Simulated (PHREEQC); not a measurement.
Part of a PHREEQC output (ion-association model, phreeqc.dat) (species under 1e-09 mol/kgw left out):

```
Initial solution 1.

-----------------------------Solution composition------------------------------

	Elements           Molality       Moles

	C(4)              8.899e-01   8.899e-01
	K                 1.760e+00   1.760e+00
	Tma               4.600e-03   4.600e-03

----------------------------Description of solution----------------------------

                                       pH  =  11.413      Charge balance
                                       pe  =   4.000
    Specific Conductance (µS/cm,  20°C)  = 82795
                        Density (g/cm³)  =   1.09776
                               Volume (L)  =   1.02266
                        Activity of water  =   0.955
                 Ionic strength (mol/kgw)  =   2.636e+00
                       Mass of water (kg)  =   1.000e+00
                 Total alkalinity (eq/kg)  =   1.765e+00
                       Total CO2 (mol/kg)  =   8.899e-01
                       Temperature (°C)  =  20.00
                  Electrical balance (eq)  =  -2.252e-10
 Percent error, 100*(Cat-|An|)/(Cat+|An|)  =  -0.00
                               Iterations  =   9
                                  Total H  = 1.110342e+02
                                  Total O  = 5.817919e+01

----------------------------Distribution of species----------------------------

                                               Log       Log       Log    mole V
   Species          Molality    Activity  Molality  Activity     Gamma  cm³/mol

   OH-             3.276e-03   1.692e-03    -2.485    -2.772    -0.287     -0.02
   H2O             5.551e+01   9.548e-01     1.744    -0.020     0.000     18.05
C(4)          8.899e-01
   CO3-2           8.714e-01   1.236e-01    -0.060    -0.908    -0.848      2.01
   HCO3-           1.848e-02   1.134e-02    -1.733    -1.945    -0.212     32.16
   CO2             6.023e-08   1.105e-07    -7.220    -6.957     0.264     34.19
K             1.760e+00
   K+              1.760e+00   9.958e-01     0.246    -0.002    -0.247     10.52
Tma           4.600e-03
   Tma+            4.600e-03   2.513e-03    -2.337    -2.600    -0.262     (0)

------------------------------Saturation indices-------------------------------

  Phase               SI** log IAP   log K(293 K,   1 atm)

  CO2(g)           -5.55     -6.96   -1.41  CO2
  H2(g)           -30.87    -33.95   -3.09  H2
  H2O(g)           -1.65     -0.02    1.63  H2O
  O2(g)           -23.30    -26.15   -2.85  O2

**For a gas, SI = log10(fugacity). Fugacity = pressure * phi / 1 atm.
  For ideal gases, phi = 1.
```

### Question
What share of the C does its main species hold, and what mean charge does dissolved C carry?

### Answer
CO3-2 holds 98 % of the C; over all its species the charge per C is -1.98.

No solid was allowed to form. The ionic strength is past about 0.7 mol/kgw, beyond the range of this activity model, so the values are rough. Complexes and solids missing from the database can't appear. (CH3)4N+ isn't in the database: it is added as a free cation with an ion size of 4 Å. Rows of some solids may be left out of the saturation table. The pe isn't typed and stays at its default of 4, so the indices of metals, sulfur and redox gases mean little.
